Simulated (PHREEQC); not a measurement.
Synthetic water in mg/L, 91 °C, pH 6.27, pe 1.2:

| constituent | mg/L |
|---|---|
| Na | 4.97 |
| K | 0.232 |
| Ca | 11.7 |
| Mg | 2.32 |
| Cl | 3.91 |
| S(6) as SO4 | 28.9 |
| Alkalinity as HCO3 | 20.1 |
| Br | 0.0156 |
| F | 0.00658 |
| Ba | 1.34 |
| Si as SiO2 | 0.0765 |
| Li | 0.00471 |

Cl is adjusted to close the charge balance.
Valence states are taken as typed.

All values are PHREEQC results (ion-association model, wateq4f.dat), not measurements.

No solid was allowed to form.

Order these Mg species by the share of Mg that they hold, largest first: MgSO4, MgHCO3+, Mg+2.

Mg+2 (85 %), MgSO4 (14 %), MgHCO3+ (0.50 %)

Order these C species by the share of C that they hold, largest first: HCO3-, CO2, CaHCO3+.

CO2 (55 %), HCO3- (45 %), CaHCO3+ (0.21 %)

The pH is 6.27 and the ionic strength 0.00159 mol/kgw. The solution is supersaturated, for example in Barite, so a real one may precipitate; this is no full list. Species that the database lacks are ignored. At this temperature some constants are extrapolated from 25 °C, and those without enthalpy data are left unchanged. SiF6-2 is the database's only silicon fluoride.
